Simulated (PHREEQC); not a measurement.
PHREEQC input (ion-association model, phreeqc.dat):

```
SOLUTION 1
  temp 91
  units mol/kgw
  pH 7 charge
  Cl 1.08
  Sr 0.54
  Br 0.22
END
```

Output (species under 1e-10 mol/kgw left out):

```
Initial solution 1.

-----------------------------Solution composition------------------------------

	Elements           Molality       Moles

	Br                2.200e-01   2.200e-01
	Cl                1.080e+00   1.080e+00
	Sr                5.400e-01   5.400e-01

----------------------------Description of solution----------------------------

                                       pH  =   0.812      Charge balance
                                       pe  =   4.000
    Specific Conductance (µS/cm,  91°C)  = 299395
                        Density (g/cm³)  =   1.04706
                               Volume (L)  =   1.05382
                        Activity of water  =   0.965
                 Ionic strength (mol/kgw)  =   1.840e+00
                       Mass of water (kg)  =   1.000e+00
                 Total alkalinity (eq/kg)  =  -2.200e-01
                       Temperature (°C)  =  91.00
                  Electrical balance (eq)  =   3.683e-11
 Percent error, 100*(Cat-|An|)/(Cat+|An|)  =   0.00
                               Iterations  =   7
                                  Total H  = 1.112324e+02
                                  Total O  = 5.550622e+01

----------------------------Distribution of species----------------------------

                                               Log       Log       Log    mole V
   Species          Molality    Activity  Molality  Activity     Gamma  cm³/mol

   H+              2.200e-01   1.542e-01    -0.658    -0.812    -0.154      0.00
   H2O             5.551e+01   9.650e-01     1.744    -0.015     0.000     18.68
Br            2.200e-01
   Br-             2.200e-01   1.021e-01    -0.658    -0.991    -0.334     26.23
Cl            1.080e+00
   Cl-             1.080e+00   5.853e-01     0.033    -0.233    -0.266     18.84
Sr            5.400e-01
   Sr+2            5.400e-01   1.064e-01    -0.268    -0.973    -0.706    -16.60

------------------------------Saturation indices-------------------------------

  Phase               SI** log IAP   log K(364 K,   1 atm)

  H2(g)            -9.89    -13.01   -3.12  H2
  H2O(g)           -0.16     -0.02    0.15  H2O
  O2(g)           -45.84    -48.96   -3.11  O2

**For a gas, SI = log10(fugacity). Fugacity = pressure * phi / 1 atm.
  For ideal gases, phi = 1.
```

This is a speciation only: nothing precipitates in the calculation. Ionic strength above about 0.7 mol/kgw puts this run outside the model's range. Away from 25 °C the constants follow the database's enthalpies or fits; those with neither stay at their 25 °C values. Rows of some solids may be left out of the saturation table. The pe isn't typed and stays at its default of 4, so the indices of metals, sulfur and redox gases mean little. Solids whose constants lack an enthalpy keep their 25 °C log K in the table.
